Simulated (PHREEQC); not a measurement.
PHREEQC input (ion-association model, phreeqc.dat):

```
SOLUTION 1
  temp 25
  units mmol/kgw
  pH 7 charge
  N(-3) 1.5
  Si 0.00031
END
```

Output (species under 1e-08 mol/kgw left out):

```
Initial solution 1.

-----------------------------Solution composition------------------------------

	Elements           Molality       Moles

	N(-3)             1.500e-03   1.500e-03
	Si                3.100e-07   3.100e-07

----------------------------Description of solution----------------------------

                                       pH  =  10.183      Charge balance
                                       pe  =   4.000
    Specific Conductance (µS/cm,  25°C)  = 42
                        Density (g/cm³)  =   0.99704
                               Volume (L)  =   1.00300
                        Activity of water  =   1.000
                 Ionic strength (mol/kgw)  =   1.568e-04
                       Mass of water (kg)  =   1.000e+00
                 Total alkalinity (eq/kg)  =   1.500e-03
                       Temperature (°C)  =  25.00
                  Electrical balance (eq)  =  -8.565e-18
 Percent error, 100*(Cat-|An|)/(Cat+|An|)  =  -0.00
                               Iterations  =   7
                                  Total H  = 1.110172e+02
                                  Total O  = 5.550637e+01

----------------------------Distribution of species----------------------------

                                               Log       Log       Log    mole V
   Species          Molality    Activity  Molality  Activity     Gamma  cm³/mol

   OH-             1.566e-04   1.544e-04    -3.805    -3.811    -0.006     -4.13
   H2O             5.551e+01   1.000e+00     1.744    -0.000     0.000     18.07
N(-3)         1.500e-03
   NH3             1.343e-03   1.343e-03    -2.872    -2.872     0.000     24.42
   NH4+            1.568e-04   1.546e-04    -3.805    -3.811    -0.006     17.95
Si            3.100e-07
   H3SiO4-         2.154e-07   2.123e-07    -6.667    -6.673    -0.006     27.96
   H4SiO4          9.440e-08   9.440e-08    -7.025    -7.025     0.000     52.08

------------------------------Saturation indices-------------------------------

  Phase               SI** log IAP   log K(298 K,   1 atm)

  Chalcedony       -3.47     -7.02   -3.55  SiO2
  H2(g)           -28.42    -31.52   -3.10  H2
  H2O(g)           -1.50     -0.00    1.50  H2O
  NH3(g)           -4.67     -2.87    1.80  NH3
  O2(g)           -26.45    -29.35   -2.89  O2
  Quartz           -3.04     -7.02   -3.98  SiO2
  SiO2(a)          -4.31     -7.02   -2.71  SiO2

**For a gas, SI = log10(fugacity). Fugacity = pressure * phi / 1 atm.
  For ideal gases, phi = 1.
```

No solid was allowed to form. Rows of some solids may be left out of the saturation table. The pe isn't typed and stays at its default of 4, so the indices of metals, sulfur and redox gases mean little.
